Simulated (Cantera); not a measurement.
A closed system holds: 1 mol CH₃SiH₃, 0.28 mol C₃H₈, a varied amount of H₂, equilibrated at 0.100 bar.

These are equilibrium values from Cantera (NASA tables, ideal gas, pure condensed phases), not measurements of a reactor. Candidate condensed phases: C, C₆H₆, C₇H₈, C₈H₁₈, Si, SiC; 87 gas species. The feed counts by its element totals alone. The numbers say what is thermodynamically allowed, not how fast it happens.

Stable condensed phases, one row left out:

```
T in K \ n(H₂) in mol
         140 190 260 350 470 640 870
   2373    A   B   B   B   B   B   B
   2273    A   A   A   A   A   B   B
   2173    C   C   A   A   A   A   A
   2073    C   C   C   A   A   A   A
   1873    C   C   C   C   C   C   C
   1773    C   C   C   C   C   C   C
   1673    C   C   C   C   C   C   C
   1573    C   C   C   C   C   C   C
   1473    C   C   C   C   C   C   C
   1373    C   C   C   C   C   C   C
   1273    C   C   C   C   C   C   C
   1173    C   C   C   C   A   A   A
```

A: SiC; B: gas only; C: C + SiC.

Q: Give the row for 1973 K.

A: 140: C + SiC; 190: C + SiC; 260: C + SiC; 350: C + SiC; 470: C + SiC; 640: SiC; 870: SiC.
